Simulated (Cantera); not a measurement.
# Thermodynamics of sublimation and decomposition of ceramics, feed TiN + C + H₂

A closed system holds: 1 mol TiN, 0.23 mol C, 1.7 mol H₂, at 2173.15 K and 34000 Pa.

These are equilibrium values from Cantera (NASA tables, ideal gas, pure condensed phases), not measurements of a reactor. Candidate condensed phases: C, C₆H₆, C₇H₈, C₈H₁₈, Ti, TiC, TiN; 93 gas species. Mutual solubility and eutectic melting of coexisting phases are not modelled. TiN, TiC: taken at fixed stoichiometry. Condensed phases not in the tables: solid solutions among these carbides, nitrides and lower oxides. Equilibrium is a limit: real reactors are often held back by kinetics, nucleation or transport.

| Quantity | Value |
|---|---|
| x(H₂) | 0.929 |
| x(N₂) | 0.0628 |
| x(H) | 0.00798 |
| x(HCN) | 0.000294 |
| x(HNC) | 2.23e-5 |
| x(C₂H₂ (acetylene)) | 3.99e-6 |
| x(CH₄) | 3.61e-6 |
| x(NH₃) | 1.18e-6 |
| x(Ti) | 1.11e-6 |
| n(TiC(s)) | 0.229 mol |
| n(TiN(s)) | 0.771 mol |
| gas amount | 1.822 mol |
| log10 activity of C(graphite) (absent) | -1.36 |
| log10 activity of Ti(l) (absent) | -2.33 |
